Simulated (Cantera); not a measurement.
Feed: 1 mol SiC, a varied amount of H2O, 140 mol H2, held at 1.00 bar.

These are equilibrium values from Cantera (NASA tables, ideal gas, pure condensed phases), not measurements of a reactor. Candidate condensed phases: C, C6H6, C7H8, C8H18, H2O, Si, SiC, SiO2; 123 gas species. Mutual solubility and eutectic melting of coexisting phases are not modelled. The tables hold silica as quartz up to 1696 K and as liquid above; real silica turns to tridymite and cristobalite and melts near 1996 K. Gases not in the tables: Si(OH)4. Equilibrium is a limit: real reactors are often held back by kinetics, nucleation or transport.

Stable condensed phases, one row left out:

```
T in °C \ n(H2O) in mol
         0.12 0.17 0.25 0.36 0.52 0.74  1.1  1.5
   1425     A    A    A    A    A    A    A    A
   1325     A    A    A    B    B    B    B    B
   1275     A    B    B    B    B    B    B    B
   1225     B    B    B    B    B    B    B    B
   1175     B    B    B    B    B    B    B    B
   1125     B    B    B    B    B    B    B    B
   1075     B    B    B    B    B    B    B    B
   1025     B    B    B    B    B    B    B    B
    975     B    B    B    B    B    B    B    B
    925     B    B    B    B    B    B    B    B
    875     B    B    B    B    B    B    B    B
```

A: SiC; B: SiC + SiO2.

Q: Give the row for 1375 °C.

A: 0.12: SiC; 0.17: SiC; 0.25: SiC; 0.36: SiC; 0.52: SiC; 0.74: SiC; 1.1: SiC + SiO2; 1.5: SiC + SiO2.
